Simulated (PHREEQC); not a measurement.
PHREEQC input (ion-association model, wateq4f.dat):

```
SOLUTION 1
  temp 25
  units mol/kgw
  pH 7 charge
  Br 0.129
  Na 0.11
  Cs 0.019
  F 0.84
  K 0.84
  C(4) 1 CO2(g) -3.4
END
```

Output (species under 1e-10 mol/kgw left out):

```
Initial solution 1.

-----------------------------Solution composition------------------------------

	Elements           Molality       Moles

	Br                1.290e-01   1.290e-01
	C(4)              1.716e-04   1.716e-04  Equilibrium with CO2(g)
	Cs                1.900e-02   1.900e-02
	F                 8.400e-01   8.400e-01
	K                 8.400e-01   8.400e-01
	Na                1.100e-01   1.100e-01

----------------------------Description of solution----------------------------

                                       pH  =   7.248      Charge balance
                                       pe  =   4.000
                        Activity of water  =   0.967
                 Ionic strength (mol/kgw)  =   9.540e-01
                       Mass of water (kg)  =   1.000e+00
                 Total alkalinity (eq/kg)  =  -1.761e-17
                       Total CO2 (mol/kg)  =   1.716e-04
                       Temperature (°C)  =  25.00
                  Electrical balance (eq)  =  -4.979e-16
 Percent error, 100*(Cat-|An|)/(Cat+|An|)  =  -0.00
                               Iterations  =  13
                                  Total H  = 1.110128e+02
                                  Total O  = 5.550672e+01

----------------------------Distribution of species----------------------------

                                               Log       Log       Log    mole V
   Species          Molality    Activity  Molality  Activity     Gamma  cm³/mol

   OH-             2.940e-07   1.713e-07    -6.532    -6.766    -0.235     (0)
   H+              7.593e-08   5.653e-08    -7.120    -7.248    -0.128      0.00
   H2O             5.551e+01   9.673e-01     1.744    -0.014     0.000     18.07
Br            1.290e-01
   Br-             1.290e-01   1.011e-01    -0.889    -0.995    -0.106     (0)
C(4)          1.716e-04
   HCO3-           1.570e-04   1.032e-04    -3.804    -3.987    -0.182     (0)
   CO2             1.088e-05   1.355e-05    -4.963    -4.868     0.095     (0)
   NaHCO3          3.155e-06   3.930e-06    -5.501    -5.406     0.095     (0)
   CO3-2           4.588e-07   8.558e-08    -6.338    -7.068    -0.729     (0)
   NaCO3-          1.643e-07   1.080e-07    -6.784    -6.967    -0.182     (0)
Cs            1.900e-02
   Cs+             1.900e-02   1.488e-02    -1.721    -1.827    -0.106     (0)
F             8.400e-01
   F-              8.247e-01   4.804e-01    -0.084    -0.318    -0.235     (0)
   NaF             1.504e-02   1.873e-02    -1.823    -1.727     0.095     (0)
   HF2-            1.289e-04   7.508e-05    -3.890    -4.124    -0.235     (0)
   HF              3.270e-05   4.073e-05    -4.485    -4.390     0.095     (0)
   H2F2            3.471e-09   4.323e-09    -8.460    -8.364     0.095     (0)
K             8.400e-01
   K+              8.400e-01   5.058e-01    -0.076    -0.296    -0.220     (0)
Na            1.100e-01
   Na+             9.496e-02   6.775e-02    -1.022    -1.169    -0.147     (0)
   NaF             1.504e-02   1.873e-02    -1.823    -1.727     0.095     (0)
   NaHCO3          3.155e-06   3.930e-06    -5.501    -5.406     0.095     (0)
   NaCO3-          1.643e-07   1.080e-07    -6.784    -6.967    -0.182     (0)

------------------------------Saturation indices-------------------------------

  Phase               SI** log IAP   log K(298 K,   1 atm)

  CO2(g)           -3.40     -4.87   -1.47  CO2
  H2(g)           -22.50    -25.65   -3.15  H2
  H2O(g)           -1.52     -0.01    1.51  H2O
  Nahcolite        -4.61     -5.16   -0.55  NaHCO3
  Natron           -8.24     -9.55   -1.31  Na2CO3:10H2O
  O2(g)           -38.23    -41.12   -2.89  O2
  Thermonatrite    -9.55     -9.42    0.12  Na2CO3:H2O
  Trona           -13.80    -14.59   -0.80  NaHCO3:Na2CO3:2H2O

**For a gas, SI = log10(fugacity). Fugacity = pressure * phi / 1 atm.
  For ideal gases, phi = 1.
```

Precipitation was switched off in this run. Caution: at this ionic strength the ion-association model is outside its range; a Pitzer model would be the better tool where its parameters exist. Rows of some solids may be left out of the saturation table. The pe isn't typed and stays at its default of 4, so the indices of metals, sulfur and redox gases mean little.
